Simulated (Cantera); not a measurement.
What does this Cantera script print?

```python
import numpy as np
import cantera as ct

gas_names = """
    H ZrO2 H2O2
""".split()
cond_names = """
    Zr(a) Zr(b) Zr(L)
""".split()


# ... load() reads the species with a 1 bar reference pressure and builds the phases ...
species = {s.name: s for s in load("nasa_gas.yaml", gas_names) + load("nasa_condensed.yaml", cond_names)}
# Each term lists the table entries of one substance; the one whose range holds T is used.
reactions = {
    '2 H(g) + ZrO2(g) = H2O2(g) + Zr':
        [(-2, ['H']), (-1, ['ZrO2']), (1, ['H2O2']), (1, ['Zr(a)', 'Zr(b)', 'Zr(L)'])],
}


def pick(names, T):
    return next(species[n] for n in names if species[n].thermo.min_temp <= T <= species[n].thermo.max_temp)


results = []
for label, terms in reactions.items():
    print(label)
    print("     T/K   dH/kJ  dS/(J/K)   dG/kJ   log10 K")
    for T in [2275, 2350, 2425, 2500, 2575, 2650]:
        used = [(nu, pick(names, T)) for nu, names in terms]
        dH = sum(nu * s.thermo.h(T) for nu, s in used) / 1e6
        dS = sum(nu * s.thermo.s(T) for nu, s in used) / 1e3
        dG = dH - T * dS / 1e3
        logK = -dG * 1e6 / (ct.gas_constant * T * np.log(10))
        results.append((label, T, dH, dS, dG, logK, [s.name for _, s in used]))
        print(f"{T:8g} {dH:8.1f} {dS:8.1f} {dG:8.1f} {logK:8.2f}")
```

Result:

```
2 H(g) + ZrO2(g) = H2O2(g) + Zr
     T/K   dH/kJ  dS/(J/K)   dG/kJ   log10 K
    2275   -265.2   -231.8    262.2    -6.02
    2350   -263.8   -231.2    279.6    -6.21
    2425   -262.4   -230.6    296.9    -6.39
    2500   -261.0   -230.0    314.2    -6.56
    2575   -259.5   -229.5    331.4    -6.72
    2650   -258.0   -228.9    348.6    -6.87
```

Cantera with NASA thermochemical tables; ideal gases at 1 bar, condensed phases pure. Condensed species are held in their standard states even where they would react or evaporate.
